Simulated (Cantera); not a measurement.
An isothermal, constant-pressure homogeneous reactor starts with C₂H₆ : O₂ : N₂ = 0.0046 : 0.024 : 1 (molar parts), equivalence ratio 0.67, at 1175 K and 13.0 bar.

Detailed kinetics in Cantera: GRI-Mech 3.0 (53 species, 325 reactions). The pressure lies above the range GRI-Mech 3.0 was tuned for (to about 10 atm).

x: mole fraction; the columns are a selection and need not sum to one.

```tsv
t (s)	x C₂H₆	x O₂	x CH₄	x OH	x CH₂CO	x CO₂	x H₂
8.00e-5	0.00447	0.0233	1.53e-7	3.24e-10	1.39e-12	6.33e-12	4.59e-8
0.000463	0.00446	0.0233	1.48e-6	(withheld)	6.47e-10	3.24e-10	1.61e-6
0.00267	0.00376	0.0230	4.16e-6	(withheld)	7.26e-6	1.65e-7	0.000116
0.0155	1.44e-9	0.0102	3.95e-6	(withheld)	2.38e-6	0.00389	8.95e-5
0.0894	<1e-12	0.00833	2.02e-10	(withheld)	<1e-12	0.00758	8.31e-6
0.517	<1e-12	0.00769	<1e-12	(withheld)	<1e-12	0.00886	5.33e-7
2.99	<1e-12	0.00766	<1e-12	1.89e-7	<1e-12	0.00892	3.15e-10
17.3	<1e-12	0.00766	<1e-12	1.79e-7	<1e-12	0.00892	3.19e-10
100	<1e-12	0.00766	<1e-12	1.79e-7	<1e-12	0.00892	3.19e-10
```

Complete the blanks.


- 0.000463, x OH: 3.17e-9
- 0.00267, x OH: 2.13e-7
- 0.0155, x OH: 5.56e-7
- 0.0894, x OH: 3.16e-7
- 0.517, x OH: 1.22e-7
